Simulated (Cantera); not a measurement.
Equilibrium for silicon oxide and oxynitride deposition: Si₂H₆ + CO₂ + N₂

A closed system holds: 1 mol Si₂H₆, 0.23 mol CO₂, a varied amount of N₂, at 75.0 Torr.

These are equilibrium values from Cantera (NASA tables, ideal gas, pure condensed phases), not measurements of a reactor. Candidate condensed phases: C, C₆H₆, C₇H₈, C₈H₁₈, H₂O, Si, SiC, SiO₂, Si₂N₂O, Si₃N₄; 151 gas species. The feed counts by its element totals alone. N₂ is the only nitrogen source here; it is nearly inert below about 1500 K, so the nitride shown seldom forms there in practice. Mutual solubility and eutectic melting of coexisting phases are not modelled. Equilibrium is a limit: real reactors are often held back by kinetics, nucleation or transport.

Stable condensed phases:

```
T in K \ n(N₂) in mol
         2.1 3.2 5.1 8.1  13  20  32  50  79 120
   1523    A   A   A   A   A   A   A   A   A   A
   1423    B   C   C   C   C   C   C   C   C   C
   1323    C   C   C   C   C   C   C   C   C   C
   1223    C   C   C   C   C   C   C   C   C   C
   1123    C   C   C   C   C   C   C   C   C   C
   1023    C   C   C   C   C   C   C   C   C   C
    923    C   C   C   C   C   C   C   C   C   C
    823    C   C   C   C   C   C   C   C   C   C
    723    D   D   D   D   D   C   C   C   C   C
```

A: SiC + Si₂N₂O + Si₃N₄; B: C + SiC + Si₂N₂O + Si₃N₄; C: C + Si₂N₂O + Si₃N₄; D: Si₂N₂O + Si₃N₄.
